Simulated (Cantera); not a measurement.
**Ignition delay**

Mixture: C2H4 : O2 : N2 = 1 : 7.32 : 27.5 (molar parts), at 0.310 bar, adiabatic and at constant volume. Ignition delay is the time to a rise of 400 K.

Computed with Cantera and GRI-Mech 3.0 (53 species, 325 reactions). GRI-Mech 3.0 was tuned for natural gas; its chemistry of ethylene as a main component is partial and can be far from experiment.

```tsv
T0 (K)	delay (ms)
1000	55.5
1075	3.98
1150	1.05
1225	0.532
1300	0.328
1375	0.223
1450	0.160
1525	0.120
1600	0.0930
1675	0.0736
```

* **apparent activation energy between 1525 and 1675 K**: 70 kJ/mol
